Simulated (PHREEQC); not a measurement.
PHREEQC input (ion-association model, wateq4f.dat):

```
SOLUTION 1
  temp 25
  units mol/kgw
  pH 7 charge
  Cl 0.096
  Na 0.06672
  Cd 0.015
END
```

Output (species under 1e-12 mol/kgw left out):

```
Initial solution 1.

-----------------------------Solution composition------------------------------

	Elements           Molality       Moles

	Cd                1.500e-02   1.500e-02
	Cl                9.600e-02   9.600e-02
	Na                6.672e-02   6.672e-02

----------------------------Description of solution----------------------------

                                       pH  =   8.368      Charge balance
                                       pe  =   4.000
                        Activity of water  =   0.997
                 Ionic strength (mol/kgw)  =   8.519e-02
                       Mass of water (kg)  =   1.000e+00
                 Total alkalinity (eq/kg)  =   7.200e-04
                       Temperature (°C)  =  25.00
                  Electrical balance (eq)  =   3.962e-11
 Percent error, 100*(Cat-|An|)/(Cat+|An|)  =   0.00
                               Iterations  =   7
                                  Total H  = 1.110132e+02
                                  Total O  = 5.550694e+01

----------------------------Distribution of species----------------------------

                                               Log       Log       Log    mole V
   Species          Molality    Activity  Molality  Activity     Gamma  cm³/mol

   OH-             3.009e-06   2.328e-06    -5.522    -5.633    -0.111     (0)
   H+              5.155e-09   4.289e-09    -8.288    -8.368    -0.080      0.00
   H2O             5.551e+01   9.972e-01     1.744    -0.001     0.000     18.07
Cd            1.500e-02
   CdCl+           9.217e-03   7.284e-03    -2.035    -2.138    -0.102     (0)
   Cd+2            3.072e-03   1.199e-03    -2.513    -2.921    -0.409     (0)
   CdCl2           1.895e-03   1.932e-03    -2.722    -2.714     0.009     (0)
   CdOHCl          6.860e-04   6.996e-04    -3.164    -3.155     0.009     (0)
   CdCl3-          9.817e-05   7.759e-05    -4.008    -4.110    -0.102     (0)
   CdOH+           2.933e-05   2.318e-05    -4.533    -4.635    -0.102     (0)
   Cd2OH+3         1.131e-06   1.361e-07    -5.946    -6.866    -0.920     (0)
   Cd(OH)2         2.838e-07   2.894e-07    -6.547    -6.538     0.009     (0)
   Cd(OH)3-        9.554e-12   7.551e-12   -11.020   -11.122    -0.102     (0)
Cl            9.600e-02
   Cl-             8.201e-02   6.364e-02    -1.086    -1.196    -0.110     (0)
   CdCl+           9.217e-03   7.284e-03    -2.035    -2.138    -0.102     (0)
   CdCl2           1.895e-03   1.932e-03    -2.722    -2.714     0.009     (0)
   CdOHCl          6.860e-04   6.996e-04    -3.164    -3.155     0.009     (0)
   CdCl3-          9.817e-05   7.759e-05    -4.008    -4.110    -0.102     (0)
Na            6.672e-02
   Na+             6.672e-02   5.285e-02    -1.176    -1.277    -0.101     (0)

------------------------------Saturation indices-------------------------------

  Phase               SI** log IAP   log K(298 K,   1 atm)

  Cd(gamma)       -24.51    -10.92   13.59  Cd
  Cd(OH)2           0.16     13.81   13.65  Cd(OH)2
  Cd(OH)2(a)        0.08     13.81   13.73  Cd(OH)2
  CdCl2            -4.63     -5.31   -0.68  CdCl2
  CdCl2:2.5H2O     -3.38     -5.32   -1.94  CdCl2:2.5H2O
  CdCl2:H2O        -3.61     -5.32   -1.71  CdCl2:H2O
  CdMetal         -24.41    -10.92   13.49  Cd
  CdOHCl            0.73      4.25    3.52  CdOHCl
  H2(g)           -24.74    -27.89   -3.15  H2
  H2O(g)           -1.51     -0.00    1.51  H2O
  Halite           -4.06     -2.47    1.58  NaCl
  Monteponite       0.04     13.81   13.77  CdO
  O2(g)           -33.72    -36.61   -2.89  O2

**For a gas, SI = log10(fugacity). Fugacity = pressure * phi / 1 atm.
  For ideal gases, phi = 1.
```

This is a speciation only: nothing precipitates in the calculation. Saturation is exceeded, for instance for CdOHCl, Cd(OH)2; the values hold only as long as no solid forms. Rows of some solids may be left out of the saturation table. The pe isn't typed and stays at its default of 4, so the indices of metals, sulfur and redox gases mean little.
